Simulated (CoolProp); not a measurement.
A single-stage vapour-compression cycle with the fluid: evaporating at 266.15 K (dew point), condensing at 310.15 K (bubble point), superheat 5 K, subcooling 0 K, compressor efficiency 0.65, no pressure losses. The same conditions are run with several fluids, on thermodynamics alone (safety and materials aside).

The numbers come from the reference Helmholtz-energy equation of state of each fluid (R11: Jacobsen 1992; cyclopentane: Gedanitz 2015; R236EA: Rui 2013; R134a: Tillner-Roth 1994; isopentane: Lemmon 2006; fluoroethane (R161): Wu 2012) in CoolProp.

```
fluid                cooling COP  pressure ratio  discharge temperature (K)  refrigerating effect (kJ/kg)  volumetric capacity (kJ/m³)
-------------------  -----------  --------------  -------------------------  ----------------------------  ---------------------------
R11                            …            5.38                          …                           157                            …
cyclopentane                3.48               …                      353.5                             …                          112
R236EA                      3.15            5.35                      321.2                           121                          481
R134a                       3.14            4.16                      336.0                           147                            …
isopentane                     …            5.45                      324.8                           278                          229
fluoroethane (R161)         3.19               …                      353.6                           297                         2360
```

Q: Some entries are withheld; supply them.

A: 
- R11, cooling COP: 3.44
- R11, discharge temperature (K): 351.2
- R11, volumetric capacity (kJ/m³): 286
- cyclopentane, pressure ratio: 6.62
- cyclopentane, refrigerating effect (kJ/kg): 356
- R134a, volumetric capacity (kJ/m³): 1610
- isopentane, cooling COP: 3.30
- fluoroethane (R161), pressure ratio: 3.68
